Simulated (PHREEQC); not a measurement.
Part of a PHREEQC output (ion-association model, wateq4f.dat) (species under 1e-09 mol/kgw left out):

```
Initial solution 1.

-----------------------------Solution composition------------------------------

	Elements           Molality       Moles

	Al                6.400e-03   6.400e-03
	Cl                1.800e-01   1.800e-01
	S(6)              9.600e-03   9.600e-03

----------------------------Description of solution----------------------------

                                       pH  =   0.876      Charge balance
                                       pe  =   4.000
                        Activity of water  =   0.994
                 Ionic strength (mol/kgw)  =   2.074e-01
                       Mass of water (kg)  =   1.000e+00
                 Total alkalinity (eq/kg)  =  -1.800e-01
                       Temperature (°C)  =  85.00
                  Electrical balance (eq)  =   7.575e-15
 Percent error, 100*(Cat-|An|)/(Cat+|An|)  =   0.00
                               Iterations  =  16
                                  Total H  = 1.111924e+02
                                  Total O  = 5.554462e+01

----------------------------Distribution of species----------------------------

                                               Log       Log       Log    mole V
   Species          Molality    Activity  Molality  Activity     Gamma  cm³/mol

   H+              1.713e-01   1.329e-01    -0.766    -0.876    -0.110      0.00
   H2O             5.551e+01   9.938e-01     1.744    -0.003     0.000     18.60
Al            6.400e-03
   Al+3            5.844e-03   5.963e-04    -2.233    -3.225    -0.991     (0)
   AlSO4+          5.096e-04   3.564e-04    -3.293    -3.448    -0.155     (0)
   AlHSO4+2        3.953e-05   1.040e-05    -4.403    -4.983    -0.580     (0)
   AlOH+2          5.369e-06   1.431e-06    -5.270    -5.844    -0.574     (0)
   Al(SO4)2-       2.010e-06   1.405e-06    -5.697    -5.852    -0.155     (0)
   Al(OH)2+        4.731e-09   3.399e-09    -8.325    -8.469    -0.144     (0)
Cl            1.800e-01
   Cl-             1.800e-01   1.223e-01    -0.745    -0.912    -0.168     (0)
S(6)          9.600e-03
   HSO4-           8.651e-03   6.050e-03    -2.063    -2.218    -0.155     (0)
   AlSO4+          5.096e-04   3.564e-04    -3.293    -3.448    -0.155     (0)
   SO4-2           3.960e-04   9.891e-05    -3.402    -4.005    -0.602     (0)
   AlHSO4+2        3.953e-05   1.040e-05    -4.403    -4.983    -0.580     (0)
   Al(SO4)2-       2.010e-06   1.405e-06    -5.697    -5.852    -0.155     (0)

------------------------------Saturation indices-------------------------------

  Phase               SI** log IAP   log K(358 K,   1 atm)

  Al(OH)3(a)       -8.15     -0.60    7.55  Al(OH)3
  Basaluminite    -30.87     -8.17   22.70  Al4(OH)10SO4
  Boehmite         -5.72     -0.60    5.12  AlOOH
  Diaspore         -4.45     -0.60    3.85  AlOOH
  Gibbsite         -5.91     -0.60    5.31  Al(OH)3
  H2(g)            -9.75    -13.12   -3.37  H2
  H2O(g)           -0.22     -0.00    0.22  H2O
  Jurbanite        -3.13     -6.36   -3.23  AlOHSO4
  O2(g)           -46.92    -50.03   -3.11  O2

**For a gas, SI = log10(fugacity). Fugacity = pressure * phi / 1 atm.
  For ideal gases, phi = 1.
```

### Question
What share of the S does its main species hold, and what mean charge does dissolved S carry?

### Answer
HSO4- holds 90 % of the S; over all its species the charge per S is -0.92.

Precipitation was switched off in this run. At this temperature some constants are extrapolated from 25 °C, and those without enthalpy data are left unchanged. Rows of some solids may be left out of the saturation table. The pe isn't typed and stays at its default of 4, so the indices of metals, sulfur and redox gases mean little. Solids whose constants lack an enthalpy keep their 25 °C log K in the table.
